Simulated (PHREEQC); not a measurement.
PHREEQC input (ion-association model, phreeqc.dat):

```
SOLUTION 1
  temp 5
  units mol/kgw
  pH 7 charge
  Cl 0.096
  Fe(3) 0.032
  S(6) 0.18
  Mg 0.18
END
```

Output (species under 1e-08 mol/kgw left out):

```
Initial solution 1.

-----------------------------Solution composition------------------------------

	Elements           Molality       Moles

	Cl                9.600e-02   9.600e-02
	Fe(3)             3.200e-02   3.200e-02
	Mg                1.800e-01   1.800e-01
	S(6)              1.800e-01   1.800e-01

----------------------------Description of solution----------------------------

                                       pH  =   2.985      Charge balance
                                       pe  =   4.000
    Specific Conductance (µS/cm,   5°C)  = 10714
                        Density (g/cm³)  =   1.02609
                               Volume (L)  =   1.00080
                        Activity of water  =   0.993
                 Ionic strength (mol/kgw)  =   4.505e-01
                       Mass of water (kg)  =   1.000e+00
                 Total alkalinity (eq/kg)  =  -6.400e-02
                       Temperature (°C)  =   5.00
                  Electrical balance (eq)  =   1.413e-14
 Percent error, 100*(Cat-|An|)/(Cat+|An|)  =   0.00
                               Iterations  =  22
                                  Total H  = 1.110185e+02
                                  Total O  = 5.622924e+01

----------------------------Distribution of species----------------------------

                                               Log       Log       Log    mole V
   Species          Molality    Activity  Molality  Activity     Gamma  cm³/mol

   H+              1.340e-03   1.036e-03    -2.873    -2.985    -0.112      0.00
   H2O             5.551e+01   9.935e-01     1.744    -0.003     0.000     18.02
Cl            9.600e-02
   Cl-             9.528e-02   6.333e-02    -1.021    -1.198    -0.177     17.50
   FeCl+2          5.254e-04   1.219e-04    -3.280    -3.914    -0.634     (0)
   FeCl2+          9.806e-05   6.807e-05    -4.008    -4.167    -0.159     (0)
   FeCl3           3.886e-07   4.311e-07    -6.411    -6.365     0.045     (0)
Fe(3)         3.200e-02
   FeSO4+          2.071e-02   1.437e-02    -1.684    -1.842    -0.159     (0)
   Fe(SO4)2-       6.560e-03   4.844e-03    -2.183    -2.315    -0.132     (0)
   Fe+3            1.278e-03   1.258e-04    -2.894    -3.900    -1.007     (0)
   FeOH+2          9.502e-04   2.205e-04    -3.022    -3.657    -0.634     (0)
   FeCl+2          5.254e-04   1.219e-04    -3.280    -3.914    -0.634     (0)
   Fe2(OH)2+4      4.064e-04   3.175e-06    -3.391    -5.498    -2.107     (0)
   Fe3(OH)4+5      2.922e-04   1.490e-07    -3.534    -6.827    -3.293     (0)
   FeHSO4+2        1.449e-04   4.307e-05    -3.839    -4.366    -0.527     (0)
   FeCl2+          9.806e-05   6.807e-05    -4.008    -4.167    -0.159     (0)
   Fe(OH)2+        4.411e-05   3.107e-05    -4.355    -4.508    -0.152     (0)
   FeCl3           3.886e-07   4.311e-07    -6.411    -6.365     0.045     (0)
Mg            1.800e-01
   Mg+2            1.107e-01   3.400e-02    -0.956    -1.468    -0.513    -20.01
   MgSO4           6.928e-02   7.685e-02    -1.159    -1.114     0.045      4.78
S(6)          1.800e-01
   SO4-2           7.521e-02   1.675e-02    -1.124    -1.776    -0.652     12.29
   MgSO4           6.928e-02   7.685e-02    -1.159    -1.114     0.045      4.78
   FeSO4+          2.071e-02   1.437e-02    -1.684    -1.842    -0.159     (0)
   Fe(SO4)2-       6.560e-03   4.844e-03    -2.183    -2.315    -0.132     (0)
   HSO4-           1.535e-03   1.134e-03    -2.814    -2.946    -0.132     38.70
   FeHSO4+2        1.449e-04   4.307e-05    -3.839    -4.366    -0.527     (0)

------------------------------Saturation indices-------------------------------

  Phase               SI** log IAP   log K(278 K,   1 atm)

  Fe(OH)3(a)        0.15      5.05    4.89  Fe(OH)3
  Goethite          5.29      5.05   -0.24  FeOOH
  H2(g)           -13.99    -17.03   -3.03  H2
  H2O(g)           -2.06     -0.00    2.06  H2O
  Hematite         12.48     10.10   -2.38  Fe2O3
  O2(g)           -62.54    -65.25   -2.71  O2

**For a gas, SI = log10(fugacity). Fugacity = pressure * phi / 1 atm.
  For ideal gases, phi = 1.
```

No solid was allowed to form. Examples of supersaturated solids here: Hematite (slow to form), Goethite (slow to form). Others may be too. Complexes and solids missing from the database can't appear. Away from 25 °C the constants follow the database's enthalpies or fits; those with neither stay at their 25 °C values. Rows of some solids may be left out of the saturation table. The pe isn't typed and stays at its default of 4, so the indices of metals, sulfur and redox gases mean little. The printed conductance leaves out ions that have no diffusion coefficient in the database. Solids whose constants lack an enthalpy keep their 25 °C log K in the table.
